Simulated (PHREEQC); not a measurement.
PHREEQC input (ion-association model, wateq4f.dat):

```
SOLUTION 1
  temp 75
  units mol/kgw
  pH 7 charge
  Cl 0.196
  Cu(2) 0.098
  S(6) 0.0022
  B 0.00068
END
```

Output (species under 1e-08 mol/kgw left out):

```
Initial solution 1.

-----------------------------Solution composition------------------------------

	Elements           Molality       Moles

	B                 6.800e-04   6.800e-04
	Cl                1.960e-01   1.960e-01
	Cu(2)             9.800e-02   9.800e-02
	S(6)              2.200e-03   2.200e-03

----------------------------Description of solution----------------------------

                                       pH  =   2.501      Charge balance
                                       pe  =   4.000
                        Activity of water  =   0.996
                 Ionic strength (mol/kgw)  =   1.972e-01
                       Mass of water (kg)  =   1.000e+00
                 Total alkalinity (eq/kg)  =  -4.400e-03
                       Temperature (°C)  =  75.00
                  Electrical balance (eq)  =  -8.023e-18
 Percent error, 100*(Cat-|An|)/(Cat+|An|)  =  -0.00
                               Iterations  =  10
                                  Total H  = 1.110189e+02
                                  Total O  = 5.551706e+01

----------------------------Distribution of species----------------------------

                                               Log       Log       Log    mole V
   Species          Molality    Activity  Molality  Activity     Gamma  cm³/mol

   H+              4.031e-03   3.152e-03    -2.395    -2.501    -0.107      0.00
   H2O             5.551e+01   9.958e-01     1.744    -0.002     0.000     18.48
B             6.800e-04
   H3BO3           6.800e-04   7.116e-04    -3.167    -3.148     0.020     (0)
Cl            1.960e-01
   Cl-             1.452e-01   1.001e-01    -0.838    -1.000    -0.162     (0)
   CuCl+           4.559e-02   3.178e-02    -1.341    -1.498    -0.157     (0)
   CuCl2           2.594e-03   2.714e-03    -2.586    -2.566     0.020     (0)
   CuCl3-          2.954e-06   2.059e-06    -5.530    -5.686    -0.157     (0)
   CuCl4-2         1.042e-08   2.784e-09    -7.982    -8.555    -0.573     (0)
Cu(2)         9.800e-02
   Cu+2            4.889e-02   1.449e-02    -1.311    -1.839    -0.528     (0)
   CuCl+           4.559e-02   3.178e-02    -1.341    -1.498    -0.157     (0)
   CuCl2           2.594e-03   2.714e-03    -2.586    -2.566     0.020     (0)
   CuSO4           9.135e-04   9.560e-04    -3.039    -3.020     0.020     (0)
   CuCl3-          2.954e-06   2.059e-06    -5.530    -5.686    -0.157     (0)
   Cu2(OH)2+2      2.341e-07   6.436e-08    -6.631    -7.191    -0.561     (0)
   CuOH+           6.568e-08   4.578e-08    -7.183    -7.339    -0.157     (0)
   CuCl4-2         1.042e-08   2.784e-09    -7.982    -8.555    -0.573     (0)
S(6)          2.200e-03
   SO4-2           9.167e-04   2.404e-04    -3.038    -3.619    -0.581     (0)
   CuSO4           9.135e-04   9.560e-04    -3.039    -3.020     0.020     (0)
   HSO4-           3.698e-04   2.619e-04    -3.432    -3.582    -0.150     (0)

------------------------------Saturation indices-------------------------------

  Phase               SI** log IAP   log K(348 K,   1 atm)

  Antlerite        -7.43      0.86    8.29  Cu3(OH)4SO4
  Atacamite        -2.55      2.82    5.37  Cu2(OH)3Cl
  Brochantite     -11.32      4.02   15.34  Cu4(OH)6SO4
  Chalcanthite     -2.98     -5.47   -2.49  CuSO4:5H2O
  Cu(OH)2          -3.87      3.16    7.03  Cu(OH)2
  CuOCuSO4        -10.08     -2.30    7.79  CuO:CuSO4
  CuSO4            -6.56     -5.46    1.10  CuSO4
  H2(g)           -13.00    -16.34   -3.34  H2
  H2O(g)           -0.40     -0.00    0.40  H2O
  Langite          -8.60      4.02   12.62  Cu4(OH)6SO4:H2O
  Melanothallite   -6.27     -3.84    2.43  CuCl2
  O2(g)           -42.79    -45.89   -3.10  O2
  Tenorite         -2.85      3.16    6.02  CuO

**For a gas, SI = log10(fugacity). Fugacity = pressure * phi / 1 atm.
  For ideal gases, phi = 1.
```

Precipitation was switched off in this run. At this temperature some constants are extrapolated from 25 °C, and those without enthalpy data are left unchanged. Rows of some solids may be left out of the saturation table. The pe isn't typed and stays at its default of 4, so the indices of metals, sulfur and redox gases mean little. Solids whose constants lack an enthalpy keep their 25 °C log K in the table.
